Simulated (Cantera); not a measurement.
**Ignition delay**

Mixture: C₂H₄ : O₂ : N₂ = 1.9 : 5.77 : 30 (molar parts), equivalence ratio 0.99, at 100000 Pa, adiabatic and at constant volume. Ignition delay is the time to a rise of 400 K.

Detailed kinetics in Cantera: GRI-Mech 3.0 (53 species, 325 reactions). GRI-Mech 3.0 was tuned for natural gas; its chemistry of ethylene as a main component is partial and can be far from experiment. Where the delays flatten at high temperature, the 400 K rule measures the pace of heat release, not the induction time.

| T0 (K) | delay (ms) |
|---|---|
| 1198 | 0.477 |
| 1273 | 0.153 |
| 1348 | 0.0822 |
| 1423 | 0.0529 |
| 1498 | 0.0373 |
| 1573 | 0.0278 |
| 1648 | 0.0215 |
| 1723 | 0.0171 |
| 1798 | 0.0139 |

```json
{
 "apparent activation energy between 1648 and 1798 K": "71 kJ/mol"
}
```
